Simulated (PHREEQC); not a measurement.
0.89 mol of Quartz (SiO2) reacts with 1 kg of water at 25 °C by the database's rate law, with 9.5 m² per mol, salt factor 1. Oxygen alone is held at its pressure in air (log pO2 = -0.68). The system is closed to CO2. No other solid was allowed to form.

Base run: PHREEQC, ion-association model, phreeqc.dat. Each further column changes one thing. The table gives pH.

```tsv
time (s)	base	surface area ten times larger	temperature from 25 to 40 °C
1250000	7.00	6.99	6.76
3750000	7.00	6.98	6.76
7500000	6.99	6.96	6.75
1.12e7	6.99	6.95	6.75
1.38e7	6.99	6.94	6.75
1.62e7	6.99	6.93	6.74
2.00e7	6.99	6.92	6.74
```

 Constants without temperature data keep their 25 °C values here.
